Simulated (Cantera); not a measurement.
A Cantera script and what it prints.

```python
import numpy as np
import cantera as ct

gas_names = """
    C CCL CCL2 CCL3 CCL4 CH CHCL CHCL3 CH2 CH2CL2 CH3 CH3CL CH4 C2 C2CL2 C2CL4 C2CL6 C2H C2HCL
    C2H2,acetylene C2H2,vinylidene C2H3,vinyl C2H4 C2H5 C2H6 C3 C3H3,propargyl C3H4,allene C3H4,propyne
    C3H4,cyclo- C3H5,allyl C3H6,propylene C3H6,cyclo- C3H7,n-propyl C3H7,i-propyl C3H8 C4 C4H2
    C4H4,1,3-cyclo- C4H6,butadiene C4H6,2-butyne C4H6,cyclo- C4H8,1-butene C4H8,cis2-buten
    C4H8,tr2-butene C4H8,isobutene C4H8,cyclo- C4H9,n-butyl C4H9,i-butyl C4H9,s-butyl C4H9,t-butyl
    C4H10,isobutane C4H10,n-butane C5 C5H6,1,3cyclo- C5H8,cyclo- C5H10,1-pentene C5H10,cyclo-
    C5H11,pentyl C5H11,t-pentyl C5H12,n-pentane C5H12,i-pentane CH3C(CH3)2CH3 C6H2 C6H5,phenyl C6H6
    C6H10,cyclo- C6H12,1-hexene C6H12,cyclo- C6H13,n-hexyl C7H7,benzyl C7H8 C7H14,1-heptene
    C7H15,n-heptyl C7H16,n-heptane C8H8,styrene C8H10,ethylbenz C8H16,1-octene C8H17,n-octyl
    C8H18,isooctane C8H18,n-octane C9H19,n-nonyl C10H8,naphthale C10H21,n-decyl C12H9,o-bipheny
    C12H10,bipheny CL CL2 H HCL H2
""".split()
cond_names = """
    C(gr) C6H6(L) C7H8(L) C8H18(L),n-octa
""".split()


def load(file, names, dense=False):
    # The tables refer to 1 bar. Condensed volumes are neglected.
    table = {s.name: s for s in ct.Species.list_from_file(file)}
    out = []
    for n in names:
        d = dict(table[n].input_data)
        d["thermo"] = dict(d["thermo"], **{"reference-pressure": 1e5})
        if dense:
            d["equation-of-state"] = {"model": "constant-volume", "density": "1e6 g/cm^3"}
        out.append(ct.Species.from_dict(d))
    return out


gas = ct.Solution(thermo="ideal-gas", species=load("nasa_gas.yaml", gas_names))
cond = {s.name: ct.Solution(thermo="fixed-stoichiometry", species=[s], name=s.name)
        for s in load("nasa_condensed.yaml", cond_names, dense=True)}
atoms = {
    'CH3Cl': {'C': 1, 'H': 3, 'CL': 1},
    'H2': {'H': 2},
}
top_T = {'C(gr)': 4500}  # K; cautious upper limits of use, not melting points


def equilibrate(T, P, feed):
    n = {}
    for name, mol in feed.items():
        for a, k in atoms[name].items():
            n[a] = n.get(a, 0.0) + k * mol
    gas.TPX = T, P, n
    mass = sum(n.values()) * gas.mean_molecular_weight
    gas.equilibrate("TP")
    valid = [c for c in cond.values() if c.min_temp <= T <= top_T.get(c.name, c.max_temp)]
    mix = ct.Mixture([(gas, mass / gas.mean_molecular_weight)] + [(c, 0.0) for c in valid])
    mix.T, mix.P = T, P
    mix.equilibrate("TP", solver="vcs", rtol=1e-11, max_steps=5000)
    return mix


results = []
feed = {'CH3Cl': 1, 'H2': 0.12}  # mol
T = 825  # K
P = 46  # Pa
mix = equilibrate(T, P, feed)
results.append((T, P, feed, dict(zip(mix.species_names, mix.species_moles))))
print(gas.report(threshold=0.001))
for i in range(1, mix.n_phases):
    print(f"{mix.phase(i).name:16s} {mix.phase_moles(i):12.5e} mol")
```

Output:

```
       temperature   825 K
          pressure   46 Pa
           density   0.00012249 kg/m^3
  mean mol. weight   18.266 kg/kmol
   phase of matter   gas

                          1 kg             1 kmol
                     ---------------   ---------------
          enthalpy       -1.5351e+06        -2.804e+07  J
   internal energy       -1.9107e+06         -3.49e+07  J
           entropy             14057        2.5676e+05  J/K
    Gibbs function       -1.3132e+07       -2.3986e+08  J
 heat capacity c_p            1650.3             30144  J/K
 heat capacity c_v            1195.1             21830  J/K

                      mass frac. Y      mole frac. X     chem. pot. / RT
                     ---------------   ---------------   ---------------
               HCL           0.94161           0.47175           -45.708
                H2           0.05829           0.52813           -25.372
     [  +89 minor]        0.00010195        0.00011607

C(gr)             9.99754e-01 mol
```

These are equilibrium values from Cantera (NASA tables, ideal gas, pure condensed phases), not measurements of a reactor.
